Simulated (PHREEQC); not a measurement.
PHREEQC input (ion-association model, phreeqc.dat):

```
SOLUTION 1
  temp 25
  units mmol/kgw
  pH 7 charge
END
USE solution 1
INCREMENTAL_REACTIONS true
KINETICS 1
  Quartz
    -formula SiO2
    -m0 0.44
    -parms 4.4 1
  -steps 30000 17500 27900 43600 70000 111000 175000 279000 436000 700000 1.11e+06 1.75e+06 2.79e+06 4.36e+06 7e+06 1.11e+07
  -cvode true
EQUILIBRIUM_PHASES 1
  CO2(g) -3.4 10
  O2(g) -0.68 10
SELECTED_OUTPUT 1
  -reset false
  -pH true
  -pe true
  -ionic_strength true
  -water true
  -kinetic_reactants Quartz
  -totals C Si C(-4) C(4)
  -molalities H+ H4SiO4 CO3-2 OH- O2 HCO3- CO2 (CO2)2 H3SiO4- H2SiO4-2
  -saturation_indices Quartz
PRINT
  -reset false
END
```

Selected output (columns that matter, 14 of 16 rows; time (s) added in front):

```
time (s)	mu	Si	m_H+	m_H4SiO4	si_Quartz	dk_Quartz
30000	2.4613e-06	1.1802e-09	2.4612e-06	1.1801e-09	-4.9477	-1.1802e-09
47500	2.4613e-06	1.8686e-09	2.4612e-06	1.8685e-09	-4.7481	-6.8845e-10
75400	2.4613e-06	2.9662e-09	2.4612e-06	2.966e-09	-4.5474	-1.0976e-09
119000	2.4613e-06	4.6814e-09	2.4612e-06	4.6811e-09	-4.3492	-1.7152e-09
300000	2.4613e-06	1.1801e-08	2.4612e-06	1.1801e-08	-3.9477	-4.3663e-09
475000	2.4613e-06	1.8685e-08	2.4612e-06	1.8683e-08	-3.7481	-6.8833e-09
754000	2.4613e-06	2.9657e-08	2.4612e-06	2.9655e-08	-3.5475	-1.0973e-08
1.19e+06	2.4613e-06	4.6801e-08	2.4612e-06	4.6799e-08	-3.3494	-1.7144e-08
1.89e+06	2.4613e-06	7.4318e-08	2.4612e-06	7.4314e-08	-3.1485	-2.7517e-08
3e+06	2.4613e-06	1.1793e-07	2.4612e-06	1.1793e-07	-2.948	-4.3614e-08
7.54e+06	2.4613e-06	2.9607e-07	2.4612e-06	2.9605e-07	-2.5482	-1.0943e-07
1.19e+07	2.4613e-06	4.6683e-07	2.4613e-06	4.668e-07	-2.3505	-1.7075e-07
1.89e+07	2.4613e-06	7.4037e-07	2.4613e-06	7.4033e-07	-2.1502	-2.7355e-07
3e+07	2.4613e-06	1.1727e-06	2.4613e-06	1.1726e-06	-1.9504	-4.323e-07
```
